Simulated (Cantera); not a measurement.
What does this Cantera script print?

```python
import numpy as np
import cantera as ct

gas_names = """
    C CN CO CO2 C2 CCN CNC C2N2 C2O C3 C3O2 C4 C4N2 C5 N NCO NO NO2 NO3 N2 N2O O O2 O3 Si SiC SiC2 SiN
    SiO SiO2 Si2 Si2C Si2N Si3
""".split()
cond_names = """
    C(gr) Si(cr) Si(L) SiC(b) SiO2(Lqz) SiO2(hqz) SiO2(L) Si2N2O(s) Si3N4(a)
""".split()


# ... load() reads the species with a 1 bar reference pressure and builds the phases ...
atoms = {
    'SiC': {'Si': 1, 'C': 1},
    'CO2': {'C': 1, 'O': 2},
    'N2': {'N': 2},
}
top_T = {'C(gr)': 4500, 'SiC(b)': 3050, 'Si2N2O(s)': 2100, 'Si3N4(a)': 2400}  # K; cautious upper limits of use, not melting points


# ... equilibrate(T, P, feed) seeds the gas with the atoms and calls Mixture.equilibrate('TP', solver="vcs", rtol=1e-11, max_steps=5000) ...
results = []
feed = {'SiC': 1, 'CO2': 0.035, 'N2': 280}  # mol
P = 100000  # Pa
for T in [1450, 1475, 1500, 1525, 1550, 1575, 1600]:
    mix = equilibrate(T, P, feed)
    results.append((T, P, feed, dict(zip(mix.species_names, mix.species_moles))))
    x = sorted(zip(gas.X, gas.species_names), reverse=True)
    print(f"T = {T:g} K  P = {P:g} Pa  gas = {mix.phase_moles(0):.4g} mol")
    print("   x: " + "  ".join(f"{s} {v:.3e}" for v, s in x if v > 1e-06))
    print("   condensed (mol): " + ("  ".join(f"{mix.phase(i).name} {mix.phase_moles(i):.4g}"
          for i in range(1, mix.n_phases) if mix.phase_moles(i) > 1e-12) or "none"))
```

Result:

```
T = 1450 K  P = 100000 Pa  gas = 279.4 mol
   x: N2 1.000e+00  CO 3.601e-05
   condensed (mol): C(gr) 1.025  Si2N2O(s) 0.05994  Si3N4(a) 0.2934
T = 1475 K  P = 100000 Pa  gas = 279.4 mol
   x: N2 9.999e-01  CO 5.703e-05
   condensed (mol): C(gr) 1.019  Si2N2O(s) 0.05406  Si3N4(a) 0.2973
T = 1500 K  P = 100000 Pa  gas = 279.4 mol
   x: N2 9.999e-01  CO 8.893e-05
   condensed (mol): C(gr) 1.01  Si2N2O(s) 0.04515  Si3N4(a) 0.3032
T = 1525 K  P = 100000 Pa  gas = 279.4 mol
   x: N2 9.999e-01  CO 1.366e-04
   condensed (mol): C(gr) 0.9968  Si2N2O(s) 0.03182  Si3N4(a) 0.3121
T = 1550 K  P = 100000 Pa  gas = 279.4 mol
   x: N2 9.998e-01  CO 2.069e-04
   condensed (mol): C(gr) 0.9772  Si2N2O(s) 0.01215  Si3N4(a) 0.3252
T = 1575 K  P = 100000 Pa  gas = 279.4 mol
   x: N2 9.997e-01  CO 2.503e-04
   condensed (mol): C(gr) 0.9651  Si3N4(a) 0.3333
T = 1600 K  P = 100000 Pa  gas = 279.4 mol
   x: N2 9.997e-01  CO 2.502e-04
   condensed (mol): C(gr) 0.9651  Si3N4(a) 0.3333
```

Cantera equilibrium calculation (NASA polynomials, part measured and part estimated; ideal gas, pure solids and liquids). N2 is the only nitrogen source here; it is nearly inert below about 1500 K, so the nitride shown seldom forms there in practice. Mutual solubility and eutectic melting of coexisting phases are not modelled.
